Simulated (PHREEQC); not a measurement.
PHREEQC input (ion-association model, phreeqc.dat):

```
SOLUTION 1
  temp 9.4
  units mmol/kgw
  pH 7 charge
  Cl 1.1
  Cd 0.55
END
```

Output (species under 1e-10 mol/kgw left out):

```
Initial solution 1.

-----------------------------Solution composition------------------------------

	Elements           Molality       Moles

	Cd                5.500e-04   5.500e-04
	Cl                1.100e-03   1.100e-03

----------------------------Description of solution----------------------------

                                       pH  =   6.807      Charge balance
                                       pe  =   4.000
    Specific Conductance (µS/cm,   9°C)  = 87
                        Density (g/cm³)  =   0.99984
                               Volume (L)  =   1.00026
                        Activity of water  =   1.000
                 Ionic strength (mol/kgw)  =   1.567e-03
                       Mass of water (kg)  =   1.000e+00
                 Total alkalinity (eq/kg)  =   6.004e-20
                       Temperature (°C)  =   9.40
                  Electrical balance (eq)  =   1.215e-16
 Percent error, 100*(Cat-|An|)/(Cat+|An|)  =   0.00
                               Iterations  =   4
                                  Total H  = 1.110124e+02
                                  Total O  = 5.550622e+01

----------------------------Distribution of species----------------------------

                                               Log       Log       Log    mole V
   Species          Molality    Activity  Molality  Activity     Gamma  cm³/mol

   H+              1.625e-07   1.560e-07    -6.789    -6.807    -0.018      0.00
   OH-             1.866e-08   1.787e-08    -7.729    -7.748    -0.019     -5.06
   H2O             5.551e+01   1.000e+00     1.744    -0.000     0.000     18.02
Cd            5.500e-04
   Cd+2            5.087e-04   4.282e-04    -3.294    -3.368    -0.075    -19.78
   CdCl+           4.097e-05   3.924e-05    -4.388    -4.406    -0.019      0.68
   CdCl2           1.560e-07   1.561e-07    -6.807    -6.807     0.000     23.14
   CdOHCl          7.311e-08   7.314e-08    -7.136    -7.136     0.000     (0)
   CdOH+           7.031e-08   6.734e-08    -7.153    -7.172    -0.019     (0)
   Cd2OH+3         2.555e-10   1.734e-10    -9.593    -9.761    -0.168     (0)
Cl            1.100e-03
   Cl-             1.059e-03   1.014e-03    -2.975    -2.994    -0.019     17.33
   CdCl+           4.097e-05   3.924e-05    -4.388    -4.406    -0.019      0.68
   CdCl2           1.560e-07   1.561e-07    -6.807    -6.807     0.000     23.14
   CdOHCl          7.311e-08   7.314e-08    -7.136    -7.136     0.000     (0)

------------------------------Saturation indices-------------------------------

  Phase               SI** log IAP   log K(282 K,   1 atm)

  Cd(OH)2          -3.40     10.25   13.65  Cd(OH)2
  H2(g)           -21.64    -24.69   -3.05  H2
  H2O(g)           -1.93     -0.00    1.93  H2O
  O2(g)           -45.55    -48.31   -2.76  O2

**For a gas, SI = log10(fugacity). Fugacity = pressure * phi / 1 atm.
  For ideal gases, phi = 1.
```

Precipitation was switched off in this run. Constants without temperature data keep their 25 °C values here. Rows of some solids may be left out of the saturation table. The pe isn't typed and stays at its default of 4, so the indices of metals, sulfur and redox gases mean little. Solids whose constants lack an enthalpy keep their 25 °C log K in the table.
